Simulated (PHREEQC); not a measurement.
**Leach liquor (model solution)**

Make-up at 15 °C: 0.046 mol/kgw H2SO4, 0.059 mol/kgw ZnSO4, 0.031 mol/kgw Fe2(SO4)3 and 0.003 mol/kgw SrBr2. Closed to the air; pH follows from the charge balance.

Equilibrium calculation in PHREEQC: ion-association model, phreeqc.dat.

Precipitation was switched off in this run.

Task: What pH, ionic strength does the model give?

Result: pH 1.49; ionic strength 0.272 mol/kgw.

Task: In which forms is S present?

Result: SO4-2 24 %, HSO4- 22 %, FeSO4+ 21 %, Fe(SO4)2- 11 %, ZnSO4 10 %, Zn(SO4)2-2 8.2 % of the S.

The solution is supersaturated, for example in Celestite, Hematite (slow to form), so a real one may precipitate; this is no full list. Species that the database lacks are ignored.
